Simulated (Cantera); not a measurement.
Input (Python, Cantera) and output of one run.

```python
import numpy as np
import cantera as ct

gas_names = """
    C CF CF2 CF3 CF4 CH CHF3 CH2 CH2F2 CH3 CH3F CH4 C2 C2F2 C2F4 C2H C2HF C2H2,acetylene C2H2,vinylidene
    C2H3,vinyl C2H4 C2H5 C2H6 C3 C3H3,propargyl C3H4,allene C3H4,propyne C3H4,cyclo- C3H5,allyl
    C3H6,propylene C3H6,cyclo- C3H7,n-propyl C3H7,i-propyl C3H8 C4 C4H2 C4H4,1,3-cyclo- C4H6,butadiene
    C4H6,2-butyne C4H6,cyclo- C4H8,1-butene C4H8,cis2-buten C4H8,tr2-butene C4H8,isobutene C4H8,cyclo-
    C4H9,n-butyl C4H9,i-butyl C4H9,s-butyl C4H9,t-butyl C4H10,isobutane C4H10,n-butane C5 C5H6,1,3cyclo-
    C5H8,cyclo- C5H10,1-pentene C5H10,cyclo- C5H11,pentyl C5H11,t-pentyl C5H12,n-pentane C5H12,i-pentane
    CH3C(CH3)2CH3 C6H2 C6H5,phenyl C6H6 C6H10,cyclo- C6H12,1-hexene C6H12,cyclo- C6H13,n-hexyl
    C7H7,benzyl C7H8 C7H14,1-heptene C7H15,n-heptyl C7H16,n-heptane C8H8,styrene C8H10,ethylbenz
    C8H16,1-octene C8H17,n-octyl C8H18,isooctane C8H18,n-octane C9H19,n-nonyl C10H8,naphthale
    C10H21,n-decyl C12H9,o-bipheny C12H10,bipheny F F2 H HF H2 H2F2 H3F3 H4F4 H5F5 H6F6 H7F7 Si SiC SiC2
    SiC4H12 SiF SiF2 SiF3 SiF4 SiH SiHF3 SiH2 SiH2F2 SiH3 SiH3F SiH4 Si2 Si2C Si3
""".split()
cond_names = """
    C(gr) C6H6(L) C7H8(L) C8H18(L),n-octa Si(cr) Si(L) SiC(b)
""".split()


def load(file, names, dense=False):
    # The tables refer to 1 bar. Condensed volumes are neglected.
    table = {s.name: s for s in ct.Species.list_from_file(file)}
    out = []
    for n in names:
        d = dict(table[n].input_data)
        d["thermo"] = dict(d["thermo"], **{"reference-pressure": 1e5})
        if dense:
            d["equation-of-state"] = {"model": "constant-volume", "density": "1e6 g/cm^3"}
        out.append(ct.Species.from_dict(d))
    return out


gas = ct.Solution(thermo="ideal-gas", species=load("nasa_gas.yaml", gas_names))
cond = {s.name: ct.Solution(thermo="fixed-stoichiometry", species=[s], name=s.name)
        for s in load("nasa_condensed.yaml", cond_names, dense=True)}
atoms = {
    'CHF3': {'C': 1, 'H': 1, 'F': 3},
    'Si': {'Si': 1},
}
top_T = {'C(gr)': 4500, 'SiC(b)': 3050}  # K; cautious upper limits of use, not melting points


def equilibrate(T, P, feed):
    n = {}
    for name, mol in feed.items():
        for a, k in atoms[name].items():
            n[a] = n.get(a, 0.0) + k * mol
    gas.TPX = T, P, n
    mass = sum(n.values()) * gas.mean_molecular_weight
    gas.equilibrate("TP")
    valid = [c for c in cond.values() if c.min_temp <= T <= top_T.get(c.name, c.max_temp)]
    mix = ct.Mixture([(gas, mass / gas.mean_molecular_weight)] + [(c, 0.0) for c in valid])
    mix.T, mix.P = T, P
    mix.equilibrate("TP", solver="vcs", rtol=1e-11, max_steps=5000)
    return mix


results = []
feed = {'CHF3': 1, 'Si': 0.0078}  # mol
T = 1600  # K
P = 1333.22  # Pa
mix = equilibrate(T, P, feed)
results.append((T, P, feed, dict(zip(mix.species_names, mix.species_moles))))
x = sorted(zip(gas.X, gas.species_names), reverse=True)
print(f"T = {T:g} K  P = {P:g} Pa  gas = {mix.phase_moles(0):.4g} mol")
print("   x: " + "  ".join(f"{s} {v:.3e}" for v, s in x if v > 0.0001))
print("   condensed (mol): " + ("  ".join(f"{mix.phase(i).name} {mix.phase_moles(i):.4g}"
      for i in range(1, mix.n_phases) if mix.phase_moles(i) > 1e-12) or "none"))
```

It prints:

```
T = 1600 K  P = 1333.22 Pa  gas = 1.501 mol
   x: HF 6.663e-01  CF4 3.274e-01  SiF4 5.197e-03  CF2 8.570e-04  F 1.859e-04  CF3 1.243e-04
   condensed (mol): C(gr) 0.5072
```

These are equilibrium values from Cantera (NASA tables, ideal gas, pure condensed phases), not measurements of a reactor. Gases not in the tables: C2F6 and larger saturated fluorocarbons.
